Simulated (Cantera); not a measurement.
Predominance diagram of Al at 777 °C against the partial pressures of O2 and N2 (log10, bar). Standard-state values (1 bar) from the NASA 1993 polynomials, evaluated with Cantera. Candidates: Al(l), AlN(s), Al2O3(s). Only these pure phases compete in this equilibrium. 

Task: Which phase is stable at these pairs, and which metal-bearing vapour leads over it? (-33.4, 0); (-33.4, -6.5); (-23.9, -9.7); (-27, -7.5); (-33.4, -10.8); (-11.1, 0); (-22.3, -2.2)

Result: 
| log p(O2) | log p(N2) | phase | chief vapour | log p (bar) |
|---|---|---|---|---|
| -33.4 | 0 | AlN(s) | Al | -19.8 |
| -33.4 | -6.5 | Al2O3(s) | Al | -17.9 |
| -23.9 | -9.7 | Al2O3(s) | Al | -25.0 |
| -27 | -7.5 | Al2O3(s) | Al | -22.7 |
| -33.4 | -10.8 | Al2O3(s) | Al | -17.9 |
| -11.1 | 0 | Al2O3(s) | AlO | -29.8 |
| -22.3 | -2.2 | Al2O3(s) | Al | -26.2 |
